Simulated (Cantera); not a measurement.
## Premixed flame

A freely propagating, adiabatic, planar premixed flame of C2H6 : O2 : N2 = 1 : 4.55 : 17.1 (molar parts), equivalence ratio 0.77, unburnt at 425 K and 0.133 bar; mixture-averaged transport, grid criteria slope 0.08 and curve 0.16, no radiation.

Detailed kinetics in Cantera: GRI-Mech 3.0 (53 species, 325 reactions). Burning velocities carry a grid error of a few per cent, more on coarse grids.

```csv
z (mm),T (K),u (m/s),x C2H6,x O2,x C2H2,x H,x CH4,x OH
-6.73,425,0.808,0.0441,0.201,<1e-8,<1e-8,1.84e-7,<1e-8
-4.48,426,0.811,0.0441,0.200,5.26e-8,<1e-8,2.79e-6,<1e-8
-3.36,430,0.820,0.0440,0.200,2.84e-7,<1e-8,1.15e-5,<1e-8
-2.24,471,0.902,0.0433,0.196,4.11e-6,2.71e-7,9.31e-5,1.20e-7
-1.12,798,1.56,0.0334,0.169,6.33e-5,4.30e-5,0.000727,2.36e-5
-0.560,1172,2.33,0.0167,0.134,0.000177,0.000452,0.00128,0.000211
0,1530,3.08,0.00172,0.0943,0.000288,0.00278,0.000853,0.00206
0.560,1656,3.34,1.25e-5,0.0713,5.24e-5,0.00599,0.000128,0.00523
1.12,1683,3.39,2.64e-8,0.0624,1.91e-6,0.00798,9.57e-6,0.00667
2.24,1712,3.43,<1e-8,0.0565,<1e-8,0.00937,4.00e-8,0.00758
4.48,1749,3.49,<1e-8,0.0534,<1e-8,0.00914,<1e-8,0.00803
8.97,1798,3.57,<1e-8,0.0518,<1e-8,0.00734,<1e-8,0.00814
17.9,1861,3.68,<1e-8,0.0504,<1e-8,0.00495,<1e-8,0.00791
```
x: mole fraction of selected species; z is measured from the peak of heat release.

```
Property                     Result
------------------------  ---------
laminar burning velocity  80.7 cm/s
thermal thickness           2.24 mm
peak x(C2H2)               0.000295
peak x(H)                   0.00950
peak x(CH4)                 0.00132
peak x(OH)                  0.00814
```
